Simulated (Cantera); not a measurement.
## Reactions in the system Cr-N-O

Standard-state values (1 bar) from the NASA 1993 polynomials, evaluated with Cantera. Values are per mole of reaction as written; species without (g) are pure solids or liquids, kept so even where they would boil at 1 bar.

2 NO(g) + 4 CrO₃(g) = 2 Cr₂N + 7 O₂(g)

```csv
T (K),ΔH° (kJ),ΔS° (J/K),ΔG° (kJ),log10 K
300,738.0,79.9,714.0,-124.32
1348,781.2,140.4,592.0,-22.94
1448,787.5,144.9,577.7,-20.84
1548,794.3,149.5,563.0,-19.00
1648,801.8,154.1,547.8,-17.36
1748,809.8,158.8,532.1,-15.90
1848,818.4,163.6,516.0,-14.59
```

3 O(g) + Cr₂N = CrO₃(g) + CrN

```json
[
 {"T (K)": "300", "ΔH° (kJ)": "-1032.2", "ΔS° (J/K)": "-244.8", "ΔG° (kJ)": "-958.8", "log10 K": "166.93"},
 {"T (K)": "1348", "ΔH° (kJ)": "-1055.5", "ΔS° (J/K)": "-278.3", "ΔG° (kJ)": "-680.3", "log10 K": "26.36"},
 {"T (K)": "1448", "ΔH° (kJ)": "-1058.2", "ΔS° (J/K)": "-280.3", "ΔG° (kJ)": "-652.4", "log10 K": "23.53"},
 {"T (K)": "1548", "ΔH° (kJ)": "-1061.2", "ΔS° (J/K)": "-282.3", "ΔG° (kJ)": "-624.2", "log10 K": "21.06"},
 {"T (K)": "1648", "ΔH° (kJ)": "-1064.3", "ΔS° (J/K)": "-284.2", "ΔG° (kJ)": "-595.9", "log10 K": "18.89"},
 {"T (K)": "1748", "ΔH° (kJ)": "-1067.6", "ΔS° (J/K)": "-286.1", "ΔG° (kJ)": "-567.4", "log10 K": "16.95"},
 {"T (K)": "1848", "ΔH° (kJ)": "-1071.0", "ΔS° (J/K)": "-288.1", "ΔG° (kJ)": "-538.7", "log10 K": "15.23"}
]
```
